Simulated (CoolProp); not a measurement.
A simple Rankine cycle with CF3OCH3 (HFE-143m): condensing at 324.15 K, boiler at 2.56 MPa, turbine inlet 365.1 K, turbine efficiency 0.85, pump efficiency 0.6, no recuperator. Each further row changes one setting.

Model: reference Helmholtz-energy equation of state, Akasaka 2012, in CoolProp.

```tsv
case	thermal efficiency (%)	net work (kJ/kg)	heat in (kJ/kg)	turbine exit temperature (K)	volume ratio over the turbine
as stated	[?]	11.0	169	329.0	2.57
turbine inlet 385.1 K	6.8	13.6	201	353.0	2.40
condensing temperature 316.15 K	7.9	14.4	182	321.6	3.19
boiler pressure 1.79 MPa	[?]	[?]	190	348.2	1.61
turbine efficiency 0.75	5.6	9.46	169	330.2	2.59
```

Question: What belongs in the gaps?

Answer: 
- as stated, thermal efficiency (%): 6.5
- boiler pressure 1.79 MPa, thermal efficiency (%): 4.1
- boiler pressure 1.79 MPa, net work (kJ/kg): 7.69
